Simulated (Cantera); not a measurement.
## Equilibrium for silicon carbide growth: SiF4 + C3H8 + H2

Feed: 1 mol SiF4, 0.78 mol C3H8, a varied amount of H2, equilibrated at 360 Torr.

Equilibrium computed with Cantera from the NASA thermochemical tables; the gas is ideal and each condensed phase is pure. Candidate condensed phases: C, C6H6, C7H8, C8H18, Si, SiC; 113 gas species. The tables' values for SiF2, SiF3 are old estimates. Equilibrium is a limit: real reactors are often held back by kinetics, nucleation or transport.

Stable condensed phases:

```
T in °C \ n(H2) in mol
         1.9 3.4 6.2  11  20  36  65 120 210
   2027    A   A   A   A   A   B   B   B   C
   1927    A   A   A   A   B   B   B   B   B
   1827    A   A   A   A   B   B   B   B   B
   1727    A   A   A   A   B   B   B   B   B
   1627    A   A   A   A   B   B   B   B   B
   1527    A   A   A   B   B   B   B   B   B
   1427    A   A   A   B   B   B   B   B   B
   1327    A   A   A   B   B   B   B   B   B
   1227    A   A   A   A   B   B   B   B   B
   1127    A   A   A   A   A   B   B   B   B
   1027    A   A   A   A   A   A   B   B   B
    927    A   A   A   A   A   A   A   A   B
    827    A   A   A   A   A   A   A   A   D
    727    A   A   A   A   A   A   D   D   D
```

A: C; B: C + SiC; C: SiC; D: gas only.
